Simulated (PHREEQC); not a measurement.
A solution holds 0.19 mol/kgw KI, 0.26 mol/kgw NaOH and 0.001 mol/kgw ZnSO4, at 17 °C. Closed to the air; pH follows from the charge balance.

Equilibrium calculation in PHREEQC: ion-association model, wateq4f.dat.

No solid was allowed to form.

What pH does the model give?

pH 13.50.

In which forms is Zn present?

Zn(OH)4-2 92 %, Zn(OH)3- 7.5 % of the Zn.

Species that the database lacks are ignored.
